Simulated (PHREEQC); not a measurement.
Part of a PHREEQC output (ion-association model, phreeqc.dat) (species under 1e-09 mol/kgw left out):

```
Initial solution 1.

-----------------------------Solution composition------------------------------

	Elements           Molality       Moles

	C(4)              5.096e-02   5.096e-02
	K                 5.000e-02   5.000e-02
	Na                1.920e-03   1.920e-03

----------------------------Description of solution----------------------------

                                       pH  =   8.524      Charge balance
                                       pe  =   4.000
    Specific Conductance (µS/cm,  20°C)  = 4720
                        Density (g/cm³)  =   1.00163
                               Volume (L)  =   1.00347
                        Activity of water  =   0.998
                 Ionic strength (mol/kgw)  =   5.310e-02
                       Mass of water (kg)  =   1.000e+00
                 Total alkalinity (eq/kg)  =   5.192e-02
                       Total CO2 (mol/kg)  =   5.096e-02
                       Temperature (°C)  =  20.00
                  Electrical balance (eq)  =   3.197e-15
 Percent error, 100*(Cat-|An|)/(Cat+|An|)  =   0.00
                               Iterations  =   7
                                  Total H  = 1.110619e+02
                                  Total O  = 5.565881e+01

----------------------------Distribution of species----------------------------

                                               Log       Log       Log    mole V
   Species          Molality    Activity  Molality  Activity     Gamma  cm³/mol

   OH-             2.826e-06   2.286e-06    -5.549    -5.641    -0.092     -4.09
   H+              3.507e-09   2.989e-09    -8.455    -8.524    -0.069      0.00
   H2O             5.551e+01   9.983e-01     1.744    -0.001     0.000     18.05
C(4)          5.096e-02
   HCO3-           4.939e-02   4.081e-02    -1.306    -1.389    -0.083     24.58
   CO3-2           1.233e-03   5.750e-04    -2.909    -3.240    -0.331     -4.98
   CO2             2.909e-04   2.945e-04    -3.536    -3.531     0.005     34.19
   NaHCO3          3.587e-05   3.631e-05    -4.445    -4.440     0.005      1.80
   NaCO3-          1.555e-05   1.274e-05    -4.808    -4.895    -0.087     -1.12
   (CO2)2          1.327e-09   1.343e-09    -8.877    -8.872     0.005     68.37
K             5.000e-02
   K+              5.000e-02   4.051e-02    -1.301    -1.392    -0.091      9.00
Na            1.920e-03
   Na+             1.869e-03   1.537e-03    -2.728    -2.813    -0.085     -1.48
   NaHCO3          3.587e-05   3.631e-05    -4.445    -4.440     0.005      1.80
   NaCO3-          1.555e-05   1.274e-05    -4.808    -4.895    -0.087     -1.12

------------------------------Saturation indices-------------------------------

  Phase               SI** log IAP   log K(293 K,   1 atm)

  CO2(g)           -2.12     -3.53   -1.41  CO2
  H2(g)           -25.09    -28.18   -3.09  H2
  H2O(g)           -1.63     -0.00    1.63  H2O
  O2(g)           -34.81    -37.67   -2.85  O2

**For a gas, SI = log10(fugacity). Fugacity = pressure * phi / 1 atm.
  For ideal gases, phi = 1.
```

What share of the C does its main species hold, and what mean charge does dissolved C carry?

HCO3- holds 97 % of the C; over all its species the charge per C is -1.02.

Precipitation was switched off in this run. Rows of some solids may be left out of the saturation table. The pe isn't typed and stays at its default of 4, so the indices of metals, sulfur and redox gases mean little.
